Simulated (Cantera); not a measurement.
What does this Cantera script print?

```python
import numpy as np
import cantera as ct

gas_names = """
    Br2 SiBr4 O SiO N
""".split()
cond_names = """
    SiO2(Lqz) SiO2(hqz) SiO2(L) Si3N4(a)
""".split()


def load(file, names, dense=False):
    # The tables refer to 1 bar. Condensed volumes are neglected.
    table = {s.name: s for s in ct.Species.list_from_file(file)}
    out = []
    for n in names:
        d = dict(table[n].input_data)
        d["thermo"] = dict(d["thermo"], **{"reference-pressure": 1e5})
        if dense:
            d["equation-of-state"] = {"model": "constant-volume", "density": "1e6 g/cm^3"}
        out.append(ct.Species.from_dict(d))
    return out


species = {s.name: s for s in load("nasa_gas.yaml", gas_names) + load("nasa_condensed.yaml", cond_names)}
# Each term lists the table entries of one substance; the one whose range holds T is used.
reactions = {
    '2 Br2(g) + SiO2 = SiBr4(g) + 2 O(g)':
        [(-2, ['Br2']), (-1, ['SiO2(Lqz)', 'SiO2(hqz)', 'SiO2(L)']), (1, ['SiBr4']), (2, ['O'])],
    '3 SiO(g) + 4 N(g) = 3 O(g) + Si3N4':
        [(-3, ['SiO']), (-4, ['N']), (3, ['O']), (1, ['Si3N4(a)'])],
}


def pick(names, T):
    return next(species[n] for n in names if species[n].thermo.min_temp <= T <= species[n].thermo.max_temp)


results = []
for label, terms in reactions.items():
    print(label)
    print("     T/K   dH/kJ  dS/(J/K)   dG/kJ   log10 K")
    for T in [1223, 1323, 1423, 1523, 1623, 1723, 1823, 1923, 2023]:
        used = [(nu, pick(names, T)) for nu, names in terms]
        dH = sum(nu * s.thermo.h(T) for nu, s in used) / 1e6
        dS = sum(nu * s.thermo.s(T) for nu, s in used) / 1e3
        dG = dH - T * dS / 1e3
        logK = -dG * 1e6 / (ct.gas_constant * T * np.log(10))
        results.append((label, T, dH, dS, dG, logK, [s.name for _, s in used]))
        print(f"{T:8g} {dH:8.1f} {dS:8.1f} {dG:8.1f} {logK:8.2f}")
```

Result:

```
2 Br2(g) + SiO2 = SiBr4(g) + 2 O(g)
     T/K   dH/kJ  dS/(J/K)   dG/kJ   log10 K
    1223    937.9    182.0    715.3   -30.55
    1323    938.1    182.2    697.1   -27.52
    1423    938.2    182.2    678.9   -24.92
    1523    938.1    182.2    660.6   -22.66
    1623    937.9    182.1    642.4   -20.68
    1723    929.6    177.2    624.4   -18.93
    1823    928.2    176.4    606.7   -17.38
    1923    926.8    175.6    589.1   -16.00
    2023    925.3    174.9    571.6   -14.76
3 SiO(g) + 4 N(g) = 3 O(g) + Si3N4
     T/K   dH/kJ  dS/(J/K)   dG/kJ   log10 K
    1223  -1570.1   -634.3   -794.3    33.92
    1323  -1565.9   -631.0   -731.0    28.86
    1423  -1561.4   -627.8   -668.1    24.52
    1523  -1556.7   -624.6   -605.5    20.77
    1623  -1551.8   -621.5   -543.2    17.48
    1723  -1546.8   -618.5   -481.2    14.59
    1823  -1541.7   -615.6   -419.5    12.02
    1923  -1536.5   -612.8   -358.0     9.73
    2023  -1531.3   -610.2   -296.9     7.67
```

Standard-state values (1 bar) from the NASA 1993 polynomials, evaluated with Cantera. The tables hold silica as quartz up to 1696 K and as liquid above; real silica melts near 1996 K as cristobalite. Condensed species are held in their standard states even where they would react or evaporate.
